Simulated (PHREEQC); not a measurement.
PHREEQC input (ion-association model, phreeqc.dat):

```
SOLUTION 1
  temp 20
  units mmol/kgw
  pH 7 charge
  N(5) 16.99
  Cu(2) 8.4
END
```

Output (species under 1e-08 mol/kgw left out):

```
Initial solution 1.

-----------------------------Solution composition------------------------------

	Elements           Molality       Moles

	Cu(2)             8.400e-03   8.400e-03
	N(5)              1.699e-02   1.699e-02

----------------------------Description of solution----------------------------

                                       pH  =   3.775      Charge balance
                                       pe  =   4.000
    Specific Conductance (µS/cm,  20°C)  = 1690
                        Density (g/cm³)  =   0.99951
                               Volume (L)  =   1.00207
                        Activity of water  =   1.000
                 Ionic strength (mol/kgw)  =   2.539e-02
                       Mass of water (kg)  =   1.000e+00
                 Total alkalinity (eq/kg)  =  -1.900e-04
                       Temperature (°C)  =  20.00
                  Electrical balance (eq)  =   3.826e-13
 Percent error, 100*(Cat-|An|)/(Cat+|An|)  =   0.00
                               Iterations  =  12
                                  Total H  = 1.110126e+02
                                  Total O  = 5.555719e+01

----------------------------Distribution of species----------------------------

                                               Log       Log       Log    mole V
   Species          Molality    Activity  Molality  Activity     Gamma  cm³/mol

   H+              1.904e-04   1.678e-04    -3.720    -3.775    -0.055      0.00
   H2O             5.551e+01   9.996e-01     1.744    -0.000     0.000     18.05
Cu(2)         8.400e-03
   Cu+2            8.400e-03   4.773e-03    -2.076    -2.321    -0.245    -26.23
   CuOH+           3.314e-07   2.843e-07    -6.480    -6.546    -0.067     (0)
   Cu2(OH)2+2      3.907e-08   2.134e-08    -7.408    -7.671    -0.263     (0)
N(5)          1.699e-02
   NO3-            1.699e-02   1.447e-02    -1.770    -1.839    -0.070     29.10

------------------------------Saturation indices-------------------------------

  Phase               SI** log IAP   log K(293 K,   1 atm)

  H2(g)           -15.59    -18.68   -3.09  H2
  H2O(g)           -1.63     -0.00    1.63  H2O
  O2(g)           -53.81    -56.67   -2.85  O2

**For a gas, SI = log10(fugacity). Fugacity = pressure * phi / 1 atm.
  For ideal gases, phi = 1.
```

Precipitation was switched off in this run. Rows of some solids may be left out of the saturation table. The pe isn't typed and stays at its default of 4, so the indices of metals, sulfur and redox gases mean little.
